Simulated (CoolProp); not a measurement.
A single-stage vapour-compression cycle with isopentane: evaporating at 270.15 K (dew point), condensing at 328.15 K (bubble point), superheat 8 K, subcooling 8 K, compressor efficiency 0.85, no pressure losses. Each further row changes one setting.

Computed with CoolProp (reference Helmholtz-energy equation of state, Lemmon 2006). It is a short technical equation, of lower accuracy than the large ones.

```json
[
 {"case": "as stated", "cooling COP": "(withheld)", "pressure ratio": "7.84", "discharge temperature (K)": "330.9", "refrigerating effect (kJ/kg)": "265", "volumetric capacity (kJ/m³)": "255"},
 {"case": "evaporating temperature 275.15 K", "cooling COP": "(withheld)", "pressure ratio": "6.31", "discharge temperature (K)": "(withheld)", "refrigerating effect (kJ/kg)": "272", "volumetric capacity (kJ/m³)": "321"},
 {"case": "condensing temperature 323.15 K", "cooling COP": "3.71", "pressure ratio": "6.79", "discharge temperature (K)": "327.0", "refrigerating effect (kJ/kg)": "277", "volumetric capacity (kJ/m³)": "266"},
 {"case": "subcooling 13 K", "cooling COP": "3.44", "pressure ratio": "7.84", "discharge temperature (K)": "330.9", "refrigerating effect (kJ/kg)": "277", "volumetric capacity (kJ/m³)": "266"},
 {"case": "superheat 18 K", "cooling COP": "3.36", "pressure ratio": "7.84", "discharge temperature (K)": "340.9", "refrigerating effect (kJ/kg)": "(withheld)", "volumetric capacity (kJ/m³)": "(withheld)"},
 {"case": "compressor efficiency 0.75", "cooling COP": "2.91", "pressure ratio": "7.84", "discharge temperature (K)": "336.5", "refrigerating effect (kJ/kg)": "265", "volumetric capacity (kJ/m³)": "255"}
]
```

Complete the blanks.


- as stated, cooling COP: 3.30
- evaporating temperature 275.15 K, cooling COP: 3.76
- evaporating temperature 275.15 K, discharge temperature (K): 330.6
- superheat 18 K, refrigerating effect (kJ/kg): 281
- superheat 18 K, volumetric capacity (kJ/m³): 260
